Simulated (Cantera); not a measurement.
Feed: 1 mol CO, 0.095 mol NH₃, 0.63 mol H₂, equilibrated at 1623 K and 37.0 Pa.

These are equilibrium values from Cantera (NASA tables, ideal gas, pure condensed phases), not measurements of a reactor. Candidate condensed phases: C, C₆H₆, C₇H₈, C₈H₁₈, H₂O; 136 gas species. Rates play no part.

Base state: CO 0.549, H₂ 0.423, N₂ 0.0261, H 0.00234 (mole fractions); condensed: gas only.

Question: What changes in the equilibrium state with this change: 0.21 mol O₂ added?

Answer: 
```csv
species,before,after
CO,0.549,0.467
H₂,0.423,0.274
H₂O,3.41e-6,0.149
CO₂,1.43e-6,0.0817
N₂,0.0261,0.0261
OH,<1e-9,4.27e-5
H,0.00234,0.00188
```

Question: What changes in the equilibrium state with this change: NH₃ from 0.095 to 0.19 mol?

Answer: 
```tsv
species	before	after
CO	0.549	0.497
H₂	0.423	0.453
N₂	0.0261	0.0472
H	0.00234	0.00242
```

Question: What changes in the equilibrium state with this change: CO replaced by C₃H₈?

Answer: 
```json
[
 {"species": "H₂", "before": "0.423", "after": "0.986"},
 {"species": "N₂", "before": "0.0261", "after": "0.00972"},
 {"species": "H", "before": "0.00234", "after": "0.00357"},
 {"species": "CO", "before": "0.549", "after": "0"},
 {"species": "C₂H₂ (acetylene)", "before": "5.35e-9", "after": "3.44e-5"},
 {"species": "HCN", "before": "4.71e-6", "after": "0.000231"},
 {"species": "C(graphite), mol", "before": "0", "after": "3.00"}
]
```
